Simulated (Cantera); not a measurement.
Cantera run:

```python
import numpy as np
import cantera as ct

gas_names = """
    Br Br2 H HBr H2 Si SiBr SiBr2 SiBr3 SiBr4 SiH SiHBr3 SiH2 SiH2Br2 SiH3 SiH3Br SiH4 Si2 Si3
""".split()
cond_names = """
    Br2(cr) Br2(L) Si(cr) Si(L)
""".split()


# ... load() reads the species with a 1 bar reference pressure and builds the phases ...
atoms = {
    'Si': {'Si': 1},
    'HBr': {'H': 1, 'Br': 1},
}
top_T = {}  # K; cautious upper limits of use, not melting points


# ... equilibrate(T, P, feed) seeds the gas with the atoms and calls Mixture.equilibrate('TP', solver="vcs", rtol=1e-11, max_steps=5000) ...
results = []
feed = {'Si': 1, 'HBr': 1.6}  # mol
P = 10  # Pa
for T in [598, 673, 748, 823, 898, 973, 1048, 1123, 1198, 1273, 1348, 1423, 1498, 1573]:
    mix = equilibrate(T, P, feed)
    results.append((T, P, feed, dict(zip(mix.species_names, mix.species_moles))))
    x = sorted(zip(gas.X, gas.species_names), reverse=True)
    print(f"T = {T:g} K  P = {P:g} Pa  gas = {mix.phase_moles(0):.4g} mol")
    print("   x: " + "  ".join(f"{s} {v:.3e}" for v, s in x if v > 0.0001))
    print("   condensed (mol): " + ("  ".join(f"{mix.phase(i).name} {mix.phase_moles(i):.4g}"
          for i in range(1, mix.n_phases) if mix.phase_moles(i) > 1e-12) or "none"))
```

Result:

```
T = 598 K  P = 10 Pa  gas = 1.2 mol
   x: H2 6.650e-01  SiBr4 3.314e-01  SiHBr3 2.274e-03  HBr 1.284e-03
   condensed (mol): Si(cr) 0.5997
T = 673 K  P = 10 Pa  gas = 1.201 mol
   x: H2 6.621e-01  SiBr4 3.297e-01  HBr 5.584e-03  SiHBr3 2.591e-03
   condensed (mol): Si(cr) 0.6009
T = 748 K  P = 10 Pa  gas = 1.205 mol
   x: H2 6.537e-01  SiBr4 3.252e-01  HBr 1.785e-02  SiHBr3 2.827e-03  SiBr2 2.188e-04  SiBr3 1.469e-04
   condensed (mol): Si(cr) 0.6043
T = 823 K  P = 10 Pa  gas = 1.214 mol
   x: H2 6.347e-01  SiBr4 3.144e-01  HBr 4.526e-02  SiHBr3 2.947e-03  SiBr2 1.993e-03  SiBr3 6.971e-04
   condensed (mol): Si(cr) 0.6114
T = 898 K  P = 10 Pa  gas = 1.237 mol
   x: H2 5.980e-01  SiBr4 2.896e-01  HBr 9.493e-02  SiBr2 1.213e-02  SiHBr3 2.873e-03  SiBr3 2.440e-03
   condensed (mol): Si(cr) 0.6202
T = 973 K  P = 10 Pa  gas = 1.288 mol
   x: H2 5.365e-01  SiBr4 2.363e-01  HBr 1.664e-01  SiBr2 5.189e-02  SiBr3 6.345e-03  SiHBr3 2.466e-03
   condensed (mol): Si(cr) 0.6173
T = 1048 K  P = 10 Pa  gas = 1.392 mol
   x: H2 4.547e-01  HBr 2.383e-01  SiBr2 1.517e-01  SiBr4 1.422e-01  SiBr3 1.117e-02  SiHBr3 1.624e-03  Br 3.145e-04
   condensed (mol): Si(cr) 0.573
T = 1123 K  P = 10 Pa  gas = 1.519 mol
   x: H2 3.892e-01  SiBr2 2.758e-01  HBr 2.743e-01  SiBr4 4.768e-02  SiBr3 1.115e-02  Br 1.258e-03  SiHBr3 6.886e-04
   condensed (mol): Si(cr) 0.4907
T = 1198 K  P = 10 Pa  gas = 1.582 mol
   x: H2 3.682e-01  SiBr2 3.365e-01  HBr 2.749e-01  SiBr4 9.678e-03  SiBr3 6.876e-03  Br 3.609e-03  SiHBr3 2.096e-04
   condensed (mol): Si(cr) 0.4412
T = 1273 K  P = 10 Pa  gas = 1.601 mol
   x: H2 3.672e-01  SiBr2 3.535e-01  HBr 2.650e-01  Br 8.609e-03  SiBr3 3.730e-03  SiBr4 1.857e-03
   condensed (mol): Si(cr) 0.425
T = 1348 K  P = 10 Pa  gas = 1.613 mol
   x: H2 3.694e-01  SiBr2 3.563e-01  HBr 2.532e-01  Br 1.836e-02  SiBr3 2.060e-03  SiBr4 4.015e-04  H 1.406e-04  SiBr 1.161e-04
   condensed (mol): Si(cr) 0.4212
T = 1423 K  P = 10 Pa  gas = 1.629 mol
   x: H2 3.707e-01  SiBr2 3.509e-01  HBr 2.405e-01  Br 3.584e-02  SiBr3 1.175e-03  H 4.044e-04  SiBr 3.889e-04
   condensed (mol): Si(cr) 0.4258
T = 1498 K  P = 10 Pa  gas = 1.655 mol
   x: H2 3.699e-01  SiBr2 3.364e-01  HBr 2.260e-01  Br 6.466e-02  SiBr 1.136e-03  H 1.045e-03  SiBr3 6.821e-04  Si 1.004e-04
   condensed (mol): Si(cr) 0.44
T = 1573 K  P = 10 Pa  gas = 1.697 mol
   x: H2 3.659e-01  SiBr2 3.109e-01  HBr 2.086e-01  Br 1.083e-01  SiBr 2.931e-03  H 2.459e-03  Si 5.499e-04  SiBr3 3.932e-04
   condensed (mol): Si(cr) 0.4658
```

Method: chemical equilibrium by Gibbs-energy minimisation in Cantera with the NASA 1993 tables (ideal gas, pure condensed phases). The tables' values for SiBr3, SiBr are old estimates; treat these amounts as uncertain.
